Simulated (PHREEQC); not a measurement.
Part of a PHREEQC output (ion-association model, phreeqc.dat) (species under 1e-09 mol/kgw left out):

```
Initial solution 1.

-----------------------------Solution composition------------------------------

	Elements           Molality       Moles

	P                 1.400e-02   1.400e-02
	Si                3.100e-05   3.100e-05

----------------------------Description of solution----------------------------

                                       pH  =   2.161      Charge balance
                                       pe  =   4.000
    Specific Conductance (µS/cm,  20°C)  = 2380
                        Density (g/cm³)  =   0.99902
                               Volume (L)  =   1.00236
                        Activity of water  =   1.000
                 Ionic strength (mol/kgw)  =   7.471e-03
                       Mass of water (kg)  =   1.000e+00
                 Total alkalinity (eq/kg)  =  -1.400e-02
                       Temperature (°C)  =  20.00
                  Electrical balance (eq)  =   1.833e-16
 Percent error, 100*(Cat-|An|)/(Cat+|An|)  =   0.00
                               Iterations  =   9
                                  Total H  = 1.110546e+02
                                  Total O  = 5.556234e+01

----------------------------Distribution of species----------------------------

                                               Log       Log       Log    mole V
   Species          Molality    Activity  Molality  Activity     Gamma  cm³/mol

   H+              7.471e-03   6.895e-03    -2.127    -2.161    -0.035      0.00
   H2O             5.551e+01   9.996e-01     1.744    -0.000     0.000     18.05
P             1.400e-02
   H2PO4-          7.470e-03   6.846e-03    -2.127    -2.165    -0.038     33.38
   H3PO4           6.529e-03   6.541e-03    -2.185    -2.184     0.001     47.12
   HPO4-2          8.525e-08   5.991e-08    -7.069    -7.222    -0.153      7.05
Si            3.100e-05
   H4SiO4          3.100e-05   3.105e-05    -4.509    -4.508     0.001     52.53

------------------------------Saturation indices-------------------------------

  Phase               SI** log IAP   log K(293 K,   1 atm)

  Chalcedony       -0.90     -4.51   -3.61  SiO2
  H2(g)           -12.36    -15.45   -3.09  H2
  H2O(g)           -1.63     -0.00    1.63  H2O
  O2(g)           -60.27    -63.12   -2.85  O2
  Quartz           -0.45     -4.51   -4.06  SiO2
  SiO2(a)          -1.75     -4.51   -2.75  SiO2

**For a gas, SI = log10(fugacity). Fugacity = pressure * phi / 1 atm.
  For ideal gases, phi = 1.
```

What share of the P does its main species hold, and what mean charge does dissolved P carry?

H2PO4- holds 53 % of the P; over all its species the charge per P is -0.53.

This is a speciation only: nothing precipitates in the calculation. Rows of some solids may be left out of the saturation table. The pe isn't typed and stays at its default of 4, so the indices of metals, sulfur and redox gases mean little.
